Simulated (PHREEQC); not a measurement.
Part of a PHREEQC output (ion-association model, phreeqc.dat) (species under 1e-09 mol/kgw left out):

```
Initial solution 1.

-----------------------------Solution composition------------------------------

	Elements           Molality       Moles

	Mg                9.900e-04   9.900e-04
	S(6)              9.900e-04   9.900e-04

----------------------------Description of solution----------------------------

                                       pH  =   6.963      Charge balance
                                       pe  =   4.000
    Specific Conductance (µS/cm,  25°C)  = 214
                        Density (g/cm³)  =   0.99717
                               Volume (L)  =   1.00296
                        Activity of water  =   1.000
                 Ionic strength (mol/kgw)  =   3.522e-03
                       Mass of water (kg)  =   1.000e+00
                 Total alkalinity (eq/kg)  =  -3.085e-20
                       Temperature (°C)  =  25.00
                  Electrical balance (eq)  =  -2.385e-17
 Percent error, 100*(Cat-|An|)/(Cat+|An|)  =  -0.00
                               Iterations  =   4
                                  Total H  = 1.110124e+02
                                  Total O  = 5.551018e+01

----------------------------Distribution of species----------------------------

                                               Log       Log       Log    mole V
   Species          Molality    Activity  Molality  Activity     Gamma  cm³/mol

   H+              1.157e-07   1.090e-07    -6.937    -6.963    -0.026      0.00
   OH-             9.910e-08   9.284e-08    -7.004    -7.032    -0.028     -4.08
   H2O             5.551e+01   1.000e+00     1.744    -0.000     0.000     18.07
Mg            9.900e-04
   Mg+2            8.804e-04   6.855e-04    -3.055    -3.164    -0.109    -21.73
   MgSO4           1.096e-04   1.097e-04    -3.960    -3.960     0.000      5.84
   MgOH+           2.429e-08   2.283e-08    -7.615    -7.641    -0.027     (0)
S(6)          9.900e-04
   SO4-2           8.804e-04   6.827e-04    -3.055    -3.166    -0.110     14.62
   MgSO4           1.096e-04   1.097e-04    -3.960    -3.960     0.000      5.84
   HSO4-           7.718e-09   7.236e-09    -8.112    -8.141    -0.028     40.30

------------------------------Saturation indices-------------------------------

  Phase               SI** log IAP   log K(298 K,   1 atm)

  H2(g)           -21.97    -25.08   -3.10  H2
  H2O(g)           -1.50     -0.00    1.50  H2O
  O2(g)           -39.34    -42.23   -2.89  O2

**For a gas, SI = log10(fugacity). Fugacity = pressure * phi / 1 atm.
  For ideal gases, phi = 1.
```

Task: What share of the Mg does its main species hold, and what mean charge does dissolved Mg carry?

Result: Mg+2 holds 89 % of the Mg; over all its species the charge per Mg is 1.78.

No solid was allowed to form. Rows of some solids may be left out of the saturation table. The pe isn't typed and stays at its default of 4, so the indices of metals, sulfur and redox gases mean little.
